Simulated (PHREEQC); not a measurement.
Make-up at 25 °C: 0.00044 mol H2S, 0.00086 mol HCl and 0.0044 mol NaAsO2 per kg of water. Closed to the air; pH follows from the charge balance.

Model: ion-association model, wateq4f.dat, run in PHREEQC.

Give the saturation index SI = log(IAP/K) of Arsenolite (As2O3), Orpiment (As2S3), As2S3(am) (As2S3), before anything precipitates. Which could form?

Arsenolite -4.67; Orpiment -2.34; As2S3(am) -3.74. All of them are undersaturated. (pH 9.66.)

A positive SI says that a solid can form, not how fast.
